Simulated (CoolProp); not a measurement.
Values from CoolProp's reference Helmholtz-energy equation of state, Akasaka 2012.

Problem. Give the vapour pressure (MPa), vapour density (kg/m³), enthalpy of vaporisation (kJ/kg) of saturated CF3OCH3 (HFE-143m) at 281.5, 310.8, 335.9 K.

Solution. 
```tsv
T (K)	p (MPa)	vapour density (kg/m³)	enthalpy of vaporisation (kJ/kg)
281.5	0.342	16.4	192
310.8	0.818	39.4	166
335.9	1.52	77.8	138
```
